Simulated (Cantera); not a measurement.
An isothermal, constant-pressure homogeneous reactor starts with CH₄ : CO₂ : H₂ : N₂ = 1 : 0.34 : 0.67 : 0.0022 (molar parts), at 1400 K and 12000 Pa.

Model: GRI-Mech 3.0 (53 species, 325 reactions), integrated in Cantera. GRI-Mech 3.0 stops at C3 and has no aromatics, soot or wall deposition, so with more carbon than oxygen in the feed, carbon stays in small species such as C2H2 where larger ones or solid carbon would form.

Question: Predict: x(CH₄) at 40.0 s; x(CO₂) at 40.0 s; x(H₂) at 40.0 s; x(C₂H₆) at 40.0 s; x(CH₃) at 40.0 s.

Answer: 
| Property | Value |
|---|---|
| x(CH₄) at 40.0 s | 0.157 (gas-phase equilibrium 0.0471) |
| x(CO₂) at 40.0 s | 0.0173 (gas-phase equilibrium 4.37e-8) |
| x(H₂) at 40.0 s | 0.487 (gas-phase equilibrium 0.659) |
| x(C₂H₆) at 40.0 s | 2.94e-5 (gas-phase equilibrium 7.50e-6) |
| x(CH₃) at 40.0 s | 4.11e-5 (gas-phase equilibrium 1.64e-5) |
